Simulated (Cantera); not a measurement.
Input (Python, Cantera):

```python
import numpy as np
import cantera as ct

gas = ct.Solution("gri30.yaml")
gas.TPX = 1425, 290000, {'CH4': 1, 'H2O': 0.35, 'H2': 0.051}
reactor = ct.IdealGasConstPressureReactor(gas, energy="off", clone=False)
net = ct.ReactorNet([reactor])
net.rtol, net.atol = 1e-08, 1e-18
show = ['CH4', 'H2O', 'H2', 'H2O2', 'CH2O']
times = np.geomspace(0.0004, 70, 14)

steps = ct.SolutionArray(gas, extra=["t"])
rows = []
print(f"{'t/s':>10s}{'T/K':>9s}{'P/Pa':>11s}" + "".join(f"{s:>11s}" for s in show))
for t in times:
    while net.time < t:
        t_next = net.step()
        steps.append(gas.state, t=t_next)
    rows.append([np.interp(t, steps.t, y) for y in (steps.T, steps.P, *steps(*show).X.T)])
    print(f"{t:10.3e}{rows[-1][0]:9.1f}{rows[-1][1]:11.4g}" + "".join(f"{x:11.3e}" for x in rows[-1][2:]))
rate = np.gradient(steps.T, steps.t)
print("integrator steps:", len(steps.t))
if steps.T.max() > steps.T[0] + 200:
    print(f"time of steepest temperature rise: {steps.t[rate.argmax()]:.4e} s")
gas.TPX = 1425, 290000, {'CH4': 1, 'H2O': 0.35, 'H2': 0.051}
gas.equilibrate("TP")
print(f"equilibrium (TP): T = {gas.T:.1f} K  " + "  ".join(f"{s} {gas[s].X[0]:.3e}" for s in show))
```

Output:

```
       t/s      T/K       P/Pa        CH4        H2O         H2       H2O2       CH2O
 4.000e-04   1425.0    2.9e+05  7.136e-01  2.498e-01  3.650e-02  2.887e-15  1.097e-08
 1.012e-03   1425.0    2.9e+05  7.133e-01  2.498e-01  3.665e-02  3.424e-15  3.697e-08
 2.563e-03   1425.0    2.9e+05  7.125e-01  2.498e-01  3.709e-02  4.644e-15  1.236e-07
 6.486e-03   1425.0    2.9e+05  7.103e-01  2.497e-01  3.846e-02  6.866e-15  3.900e-07
 1.642e-02   1425.0    2.9e+05  7.038e-01  2.491e-01  4.310e-02  8.876e-15  7.737e-07
 4.155e-02   1425.0    2.9e+05  6.857e-01  2.470e-01  5.722e-02  8.832e-15  8.158e-07
 1.052e-01   1425.0    2.9e+05  6.418e-01  2.410e-01  9.365e-02  7.793e-15  6.756e-07
 2.662e-01   1425.0    2.9e+05  5.555e-01  2.288e-01  1.660e-01  6.607e-15  4.826e-07
 6.738e-01   1425.0    2.9e+05  4.285e-01  2.113e-01  2.700e-01  6.814e-15  3.254e-07
 1.706e+00   1425.0    2.9e+05  3.360e-01  1.954e-01  3.474e-01  8.877e-15  2.593e-07
 4.317e+00   1425.0    2.9e+05  3.281e-01  1.812e-01  3.644e-01  7.837e-15  2.318e-07
 1.093e+01   1425.0    2.9e+05  3.284e-01  1.556e-01  3.851e-01  5.467e-15  1.921e-07
 2.766e+01   1425.0    2.9e+05  3.236e-01  1.175e-01  4.194e-01  2.859e-15  1.472e-07
 7.000e+01   1425.0    2.9e+05  3.090e-01  7.464e-02  4.642e-01  1.043e-15  1.168e-07
integrator steps: 1271
equilibrium (TP): T = 1425.0 K  CH4 2.543e-01  H2O 1.057e-05  H2 5.622e-01  H2O2 1.735e-23  CH2O 1.179e-07
```

Cantera simulation using GRI-Mech 3.0 (53 species, 325 reactions); the numbers are that mechanism's predictions, not measurements. GRI-Mech 3.0 stops at C3 and has no aromatics, soot or wall deposition, so with more carbon than oxygen in the feed, carbon stays in small species such as C2H2 where larger ones or solid carbon would form.
